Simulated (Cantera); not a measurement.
An isothermal, constant-pressure homogeneous reactor starts with C2H4 : O2 : N2 = 0.015 : 0.025 : 1 (molar parts), equivalence ratio 1.8, at 1475 K and 110000 Pa.

Model: GRI-Mech 3.0 (53 species, 325 reactions), integrated in Cantera. GRI-Mech 3.0 was tuned for natural gas; its chemistry of ethylene as a main component is partial and can be far from experiment. The temperature is held fixed by assumption; the heat of reaction is taken as removed at once.

One state of this run: x C2H4 = 0.00171; x O2 = 0.00868; x HCN = 2.99e-6; x CO = 0.0166; x N2O = 9.10e-9; x CH4 = 0.000666; x H = 0.000492. x: mole fraction; the columns are a selection and need not sum to one.

Which value of t (s) does it belong to?
A) 0.0590
B) 0.120
C) 0.000206
D) 0.00707

C, 0.000206
